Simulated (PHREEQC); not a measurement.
Part of a PHREEQC output (ion-association model, wateq4f.dat) (species under 1e-09 mol/kgw left out):

```
Initial solution 1.

-----------------------------Solution composition------------------------------

	Elements           Molality       Moles

	Br                1.500e-01   1.500e-01
	Cl                4.400e-04   4.400e-04
	K                 1.500e-01   1.500e-01
	Na                6.200e-04   6.200e-04
	Pb                2.200e-04   2.200e-04
	S(6)              3.100e-04   3.100e-04

----------------------------Description of solution----------------------------

                                       pH  =   6.210      Charge balance
                                       pe  =   4.000
                        Activity of water  =   0.995
                 Ionic strength (mol/kgw)  =   1.511e-01
                       Mass of water (kg)  =   1.000e+00
                 Total alkalinity (eq/kg)  =   2.086e-15
                       Temperature (°C)  =  25.00
                  Electrical balance (eq)  =   5.619e-13
 Percent error, 100*(Cat-|An|)/(Cat+|An|)  =   0.00
                               Iterations  =   4
                                  Total H  = 1.110124e+02
                                  Total O  = 5.550746e+01

----------------------------Distribution of species----------------------------

                                               Log       Log       Log    mole V
   Species          Molality    Activity  Molality  Activity     Gamma  cm³/mol

   H+              7.623e-07   6.164e-07    -6.118    -6.210    -0.092      0.00
   OH-             2.215e-08   1.616e-08    -7.655    -7.792    -0.137     (0)
   H2O             5.551e+01   9.949e-01     1.744    -0.002     0.000     18.07
Br            1.500e-01
   Br-             1.498e-01   1.138e-01    -0.824    -0.944    -0.120     (0)
   PbBr+           1.581e-04   1.200e-04    -3.801    -3.921    -0.120     (0)
   PbBr2           6.168e-06   6.386e-06    -5.210    -5.195     0.015     (0)
Cl            4.400e-04
   Cl-             4.397e-04   3.224e-04    -3.357    -3.492    -0.135     (0)
   PbCl+           3.030e-07   2.300e-07    -6.519    -6.638    -0.120     (0)
K             1.500e-01
   K+              1.499e-01   1.099e-01    -0.824    -0.959    -0.135     (0)
   KSO4-           7.623e-05   5.818e-05    -4.118    -4.235    -0.117     (0)
Na            6.200e-04
   Na+             6.198e-04   4.703e-04    -3.208    -3.328    -0.120     (0)
   NaSO4-          2.326e-07   1.775e-07    -6.633    -6.751    -0.117     (0)
Pb            2.200e-04
   PbBr+           1.581e-04   1.200e-04    -3.801    -3.921    -0.120     (0)
   Pb+2            5.394e-05   1.792e-05    -4.268    -4.747    -0.479     (0)
   PbBr2           6.168e-06   6.386e-06    -5.210    -5.195     0.015     (0)
   PbOH+           7.428e-07   5.639e-07    -6.129    -6.249    -0.120     (0)
   PbSO4           7.331e-07   7.591e-07    -6.135    -6.120     0.015     (0)
   PbCl+           3.030e-07   2.300e-07    -6.519    -6.638    -0.120     (0)
   Pb2OH+3         2.700e-09   2.262e-10    -8.569    -9.645    -1.077     (0)
S(6)          3.100e-04
   SO4-2           2.328e-04   7.532e-05    -3.633    -4.123    -0.490     (0)
   KSO4-           7.623e-05   5.818e-05    -4.118    -4.235    -0.117     (0)
   PbSO4           7.331e-07   7.591e-07    -6.135    -6.120     0.015     (0)
   NaSO4-          2.326e-07   1.775e-07    -6.633    -6.751    -0.117     (0)
   HSO4-           6.032e-09   4.514e-09    -8.220    -8.345    -0.126     (0)

------------------------------Saturation indices-------------------------------

  Phase               SI** log IAP   log K(298 K,   1 atm)

  Anglesite        -1.08     -8.87   -7.79  PbSO4
  Cotunnite        -6.96    -11.73   -4.77  PbCl2
  H2(g)           -20.42    -23.57   -3.15  H2
  H2O(g)           -1.51     -0.00    1.51  H2O
  Halite           -8.40     -6.82    1.58  NaCl
  Larnakite        -0.92     -1.20   -0.28  PbO:PbSO4
  Litharge         -5.05      7.67   12.72  PbO
  Massicot         -5.24      7.67   12.91  PbO
  Minium          -30.26     43.43   73.69  Pb3O4
  Mirabilite       -9.69    -10.80   -1.11  Na2SO4:10H2O
  O2(g)           -42.35    -45.24   -2.89  O2
  Pb(OH)2          -0.48      7.67    8.15  Pb(OH)2
  Pb2O(OH)2       -10.86     15.34   26.20  PbO:Pb(OH)2
  Pb2O3           -25.28     35.76   61.04  Pb2O3
  Pb3O2SO4         -3.93      6.47   10.40  PbSO4:2PbO
  Pb4(OH)6SO4      -6.96     14.14   21.10  Pb4(OH)6SO4
  Pb4O3SO4         -7.96     14.14   22.10  PbSO4:3PbO
  PbMetal         -17.02    -12.75    4.27  Pb
  PbO:0.3H2O       -5.31      7.67   12.98  PbO:0.33H2O
  Plattnerite     -21.21     28.09   49.30  PbO2
  Thenardite      -10.60    -10.78   -0.18  Na2SO4

**For a gas, SI = log10(fugacity). Fugacity = pressure * phi / 1 atm.
  For ideal gases, phi = 1.
```

Question: What share of the Pb does its main species hold, and what mean charge does dissolved Pb carry?

Answer: PbBr+ holds 72 % of the Pb; over all its species the charge per Pb is 1.21.

This is a speciation only: nothing precipitates in the calculation. Rows of some solids may be left out of the saturation table. The pe isn't typed and stays at its default of 4, so the indices of metals, sulfur and redox gases mean little.
